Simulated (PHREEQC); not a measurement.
A made-up water analysis in mmol/kgw, 25 °C, pH 3.39, pe 10.8:

```csv
constituent,mmol/kgw
Na,11.3
K,0.246
Ca,1.68
Mg,5.46
Cl,3.47
S(6),11.8
Fe(3),0.0228
Ba,0.00746
```

Valence states are taken as typed.

Equilibrium calculation in PHREEQC: ion-association model, phreeqc.dat.

Each row changes one thing in this solution. This is a speciation only: nothing precipitates in the calculation.

```csv
case,ionic strength (mol/kgw),MgSO4 (mol/kgw),Ca+2 (mol/kgw),CaSO4 (mol/kgw),HSO4- (mol/kgw),FeSO4+ (mol/kgw),SI of Gypsum (CaSO4:2H2O),SI of Jarosite-K (KFe3(SO4)2(OH)6)
as made,0.0350,0.00194,0.00119,0.000490,0.000213,1.17e-5,-0.98,+1.05
Fe(3) from 0.0228 to 0.0456 mmol/kgw,0.0350,0.00194,0.00119,0.000489,0.000212,2.33e-5,-0.98,+1.96
Ca from 1.68 to 5.04 mmol/kgw,0.0391,0.00178,0.00370,0.00134,0.000193,1.11e-5,-0.54,+1.02
temperature from 25 to 35 °C at the same typed pH,0.0339,0.00221,0.00118,0.000500,0.000257,9.12e-6,-0.99,+1.21
```

Some of these states are supersaturated (in Barite, Jarosite-K, for instance).
